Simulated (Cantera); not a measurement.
# C2H5OH + H2O + N2 (carbon deposition, reforming and gasification)

A closed system holds: 1 mol C2H5OH, a varied amount of H2O, 22 mol N2, held at 1250 K and 100 Torr.

Equilibrium computed with Cantera from the NASA thermochemical tables; the gas is ideal and each condensed phase is pure. Candidate condensed phases: C, C6H6, C7H8, C8H18, H2O; 136 gas species. Equilibrium is a limit: real reactors are often held back by kinetics, nucleation or transport.

```json
[
 {"n(H2O) (mol)": "0.57", "x N2": "0.811", "x H2": "0.131", "x CO": "0.0578", "x H2O": "1.53e-5", "x CO2": "4.29e-6", "x HCN": "4.14e-5", "x CH4": "2.53e-5", "x NH3": "8.74e-7", "n C(graphite)": "0.429"},
 {"n(H2O) (mol)": "0.78", "x N2": "0.798", "x H2": "0.137", "x CO": "0.0646", "x H2O": "1.78e-5", "x CO2": "5.35e-6", "x HCN": "4.19e-5", "x CH4": "2.75e-5", "x NH3": "9.23e-7", "n C(graphite)": "0.219"},
 {"n(H2O) (mol)": "1", "x N2": "0.786", "x H2": "0.143", "x CO": "0.0714", "x H2O": "3.36e-5", "x CO2": "1.07e-5", "x HCN": "2.59e-5", "x CH4": "1.82e-5", "x NH3": "9.74e-7", "n C(graphite)": "0"},
 {"n(H2O) (mol)": "1.2", "x N2": "0.780", "x H2": "0.144", "x CO": "0.0693", "x H2O": "0.00542", "x CO2": "0.00167", "x HCN": "1.56e-7", "x CH4": "1.11e-7", "x NH3": "9.78e-7", "n C(graphite)": "0"},
 {"n(H2O) (mol)": "1.4", "x N2": "0.775", "x H2": "0.144", "x CO": "0.0672", "x H2O": "0.0109", "x CO2": "0.00323", "x HCN": "7.59e-8", "x CH4": "5.45e-8", "x NH3": "9.80e-7", "n C(graphite)": "0"},
 {"n(H2O) (mol)": "1.6", "x N2": "0.769", "x H2": "0.145", "x CO": "0.0652", "x H2O": "0.0163", "x CO2": "0.00470", "x HCN": "4.92e-8", "x CH4": "3.56e-8", "x NH3": "9.81e-7", "n C(graphite)": "0"},
 {"n(H2O) (mol)": "1.8", "x N2": "0.764", "x H2": "0.145", "x CO": "0.0634", "x H2O": "0.0217", "x CO2": "0.00607", "x HCN": "3.58e-8", "x CH4": "2.62e-8", "x NH3": "9.82e-7", "n C(graphite)": "0"},
 {"n(H2O) (mol)": "2.1", "x N2": "0.756", "x H2": "0.145", "x CO": "0.0608", "x H2O": "0.0298", "x CO2": "0.00797", "x HCN": "2.50e-8", "x CH4": "1.84e-8", "x NH3": "9.82e-7", "n C(graphite)": "0"},
 {"n(H2O) (mol)": "2.3", "x N2": "0.751", "x H2": "0.146", "x CO": "0.0591", "x H2O": "0.0352", "x CO2": "0.00914", "x HCN": "2.06e-8", "x CH4": "1.53e-8", "x NH3": "9.81e-7", "n C(graphite)": "0"},
 {"n(H2O) (mol)": "2.5", "x N2": "0.746", "x H2": "0.146", "x CO": "0.0576", "x H2O": "0.0406", "x CO2": "0.0102", "x HCN": "1.74e-8", "x CH4": "1.29e-8", "x NH3": "9.79e-7", "n C(graphite)": "0"},
 {"n(H2O) (mol)": "2.7", "x N2": "0.741", "x H2": "0.146", "x CO": "0.0561", "x H2O": "0.0460", "x CO2": "0.0113", "x HCN": "1.49e-8", "x CH4": "1.12e-8", "x NH3": "9.77e-7", "n C(graphite)": "0"},
 {"n(H2O) (mol)": "2.9", "x N2": "0.736", "x H2": "0.146", "x CO": "0.0546", "x H2O": "0.0513", "x CO2": "0.0123", "x HCN": "1.30e-8", "x CH4": "9.76e-9", "x NH3": "9.75e-7", "n C(graphite)": "0"}
]
```
x: gas mole fraction; n: condensed amount in mol.

From 0.57 mol H2O to 0.78 mol H2O the condensed part is C(graphite). From 1 mol H2O to 2.9 mol H2O nothing is condensed. The main C-bearing gas is CO throughout.
